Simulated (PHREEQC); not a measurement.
Part of a PHREEQC output (ion-association model, phreeqc.dat) (species under 1e-09 mol/kgw left out):

```
Initial solution 1.

-----------------------------Solution composition------------------------------

	Elements           Molality       Moles

	Cl                5.150e-03   5.150e-03
	Li                9.500e-04   9.500e-04
	Na                1.660e-04   1.660e-04
	S(6)              8.300e-05   8.300e-05

----------------------------Description of solution----------------------------

                                       pH  =   2.409      Charge balance
                                       pe  =   4.000
    Specific Conductance (µS/cm,  25°C)  = 1810
                        Density (g/cm³)  =   0.99715
                               Volume (L)  =   1.00306
                        Activity of water  =   1.000
                 Ionic strength (mol/kgw)  =   5.360e-03
                       Mass of water (kg)  =   1.000e+00
                 Total alkalinity (eq/kg)  =  -4.200e-03
                       Temperature (°C)  =  25.00
                  Electrical balance (eq)  =   7.888e-18
 Percent error, 100*(Cat-|An|)/(Cat+|An|)  =   0.00
                               Iterations  =   9
                                  Total H  = 1.110166e+02
                                  Total O  = 5.550655e+01

----------------------------Distribution of species----------------------------

                                               Log       Log       Log    mole V
   Species          Molality    Activity  Molality  Activity     Gamma  cm³/mol

   H+              4.181e-03   3.896e-03    -2.379    -2.409    -0.031      0.00
   H2O             5.551e+01   9.998e-01     1.744    -0.000     0.000     18.07
Cl            5.150e-03
   Cl-             5.150e-03   4.759e-03    -2.288    -2.322    -0.034     18.11
Li            9.500e-04
   Li+             9.498e-04   8.811e-04    -3.022    -3.055    -0.033     -1.37
   LiSO4-          1.942e-07   1.799e-07    -6.712    -6.745    -0.033     (0)
Na            1.660e-04
   Na+             1.660e-04   1.536e-04    -3.780    -3.814    -0.034     -1.42
   NaSO4-          3.886e-08   3.601e-08    -7.411    -7.444    -0.033     14.09
S(6)          8.300e-05
   SO4-2           6.361e-05   4.677e-05    -4.196    -4.330    -0.134     14.67
   HSO4-           1.916e-05   1.771e-05    -4.718    -4.752    -0.034     40.32
   LiSO4-          1.942e-07   1.799e-07    -6.712    -6.745    -0.033     (0)
   NaSO4-          3.886e-08   3.601e-08    -7.411    -7.444    -0.033     14.09

------------------------------Saturation indices-------------------------------

  Phase               SI** log IAP   log K(298 K,   1 atm)

  H2(g)           -12.87    -15.97   -3.10  H2
  H2O(g)           -1.50     -0.00    1.50  H2O
  Halite           -7.71     -6.14    1.57  NaCl
  O2(g)           -57.55    -60.44   -2.89  O2

**For a gas, SI = log10(fugacity). Fugacity = pressure * phi / 1 atm.
  For ideal gases, phi = 1.
```

Question: What share of the S does its main species hold, and what mean charge does dissolved S carry?

Answer: SO4-2 holds 77 % of the S; over all its species the charge per S is -1.77.

This is a speciation only: nothing precipitates in the calculation. Complexes and solids missing from the database can't appear. Rows of some solids may be left out of the saturation table. The pe isn't typed and stays at its default of 4, so the indices of metals, sulfur and redox gases mean little.
